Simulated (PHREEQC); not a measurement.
Part of a PHREEQC output (ion-association model, wateq4f.dat) (species under 1e-09 mol/kgw left out):

```
Initial solution 1.

-----------------------------Solution composition------------------------------

	Elements           Molality       Moles

	Al                2.600e-03   2.600e-03
	Cl                9.700e-03   9.700e-03
	Mn(2)             1.400e-01   1.400e-01
	S(6)              1.400e-01   1.400e-01

----------------------------Description of solution----------------------------

                                       pH  =   3.522      Charge balance
                                       pe  =   4.000
                        Activity of water  =   0.996
                 Ionic strength (mol/kgw)  =   2.415e-01
                       Mass of water (kg)  =   1.000e+00
                 Total alkalinity (eq/kg)  =  -1.900e-03
                       Temperature (°C)  =  64.00
                  Electrical balance (eq)  =   1.388e-17
 Percent error, 100*(Cat-|An|)/(Cat+|An|)  =   0.00
                               Iterations  =  11
                                  Total H  = 1.110144e+02
                                  Total O  = 5.606624e+01

----------------------------Distribution of species----------------------------

                                               Log       Log       Log    mole V
   Species          Molality    Activity  Molality  Activity     Gamma  cm³/mol

   H+              3.864e-04   3.006e-04    -3.413    -3.522    -0.109      0.00
   H2O             5.551e+01   9.964e-01     1.744    -0.002     0.000     18.36
Al            2.600e-03
   AlSO4+          1.592e-03   1.113e-03    -2.798    -2.953    -0.155     (0)
   Al(SO4)2-       8.303e-04   5.805e-04    -3.081    -3.236    -0.155     (0)
   Al+3            1.534e-04   1.603e-05    -3.814    -4.795    -0.981     (0)
   AlOH+2          2.064e-05   5.519e-06    -4.685    -5.258    -0.573     (0)
   Al(OH)2+        2.992e-06   2.152e-06    -5.524    -5.667    -0.143     (0)
   AlHSO4+2        1.833e-07   4.977e-08    -6.737    -7.303    -0.566     (0)
   Al(OH)3         8.956e-09   9.468e-09    -8.048    -8.024     0.024     (0)
Cl            9.700e-03
   Cl-             9.086e-03   6.171e-03    -2.042    -2.210    -0.168     (0)
   MnCl+           6.114e-04   4.344e-04    -3.214    -3.362    -0.148     (0)
   MnCl2           1.107e-06   1.170e-06    -5.956    -5.932     0.024     (0)
   MnCl3-          2.799e-09   1.989e-09    -8.553    -8.701    -0.148     (0)
Mn(2)         1.400e-01
   MnSO4           7.885e-02   8.336e-02    -1.103    -1.079     0.024     (0)
   Mn+2            6.054e-02   1.728e-02    -1.218    -1.762    -0.544     (0)
   MnCl+           6.114e-04   4.344e-04    -3.214    -3.362    -0.148     (0)
   MnCl2           1.107e-06   1.170e-06    -5.956    -5.932     0.024     (0)
   MnOH+           3.446e-08   2.449e-08    -7.463    -7.611    -0.148     (0)
   MnCl3-          2.799e-09   1.989e-09    -8.553    -8.701    -0.148     (0)
S(6)          1.400e-01
   MnSO4           7.885e-02   8.336e-02    -1.103    -1.079     0.024     (0)
   SO4-2           5.635e-02   1.405e-02    -1.249    -1.852    -0.603     (0)
   AlSO4+          1.592e-03   1.113e-03    -2.798    -2.953    -0.155     (0)
   HSO4-           1.540e-03   1.077e-03    -2.812    -2.968    -0.155     (0)
   Al(SO4)2-       8.303e-04   5.805e-04    -3.081    -3.236    -0.155     (0)
   AlHSO4+2        1.833e-07   4.977e-08    -6.737    -7.303    -0.566     (0)

------------------------------Saturation indices-------------------------------

  Phase               SI** log IAP   log K(337 K,   1 atm)

  Al(OH)3(a)       -2.79      5.77    8.55  Al(OH)3
  Basaluminite     -8.53     14.17   22.70  Al4(OH)10SO4
  Birnessite      -23.28     20.32   43.60  MnO2
  Boehmite         -0.43      5.77    6.19  AlOOH
  Diaspore          0.98      5.77    4.79  AlOOH
  Gibbsite         -0.41      5.77    6.18  Al(OH)3
  H2(g)           -15.04    -18.34   -3.30  H2
  H2O(g)           -0.62     -0.00    0.62  H2O
  Hausmannite     -21.61     30.88   52.50  Mn3O4
  Jurbanite         0.10     -3.13   -3.23  AlOHSO4
  Manganite       -12.54     12.80   25.34  MnOOH
  MnCl2:4H2O      -10.37     -6.19    4.18  MnCl2:4H2O
  MnSO4            -4.97     -3.61    1.36  MnSO4
  Nsutite         -22.24     20.32   42.56  MnO2
  O2(g)           -41.49    -44.57   -3.08  O2
  Pyrochroite      -9.92      5.28   15.20  Mn(OH)2
  Pyrolusite      -15.54     20.32   35.86  MnO2

**For a gas, SI = log10(fugacity). Fugacity = pressure * phi / 1 atm.
  For ideal gases, phi = 1.
```

### Question
What share of the Mn does its main species hold, and what mean charge does dissolved Mn carry?

### Answer
MnSO4 holds 56 % of the Mn; over all its species the charge per Mn is 0.87.

This is a speciation only: nothing precipitates in the calculation. Away from 25 °C the constants follow the database's enthalpies or fits; those with neither stay at their 25 °C values. Rows of some solids may be left out of the saturation table. The pe isn't typed and stays at its default of 4, so the indices of metals, sulfur and redox gases mean little. Solids whose constants lack an enthalpy keep their 25 °C log K in the table.
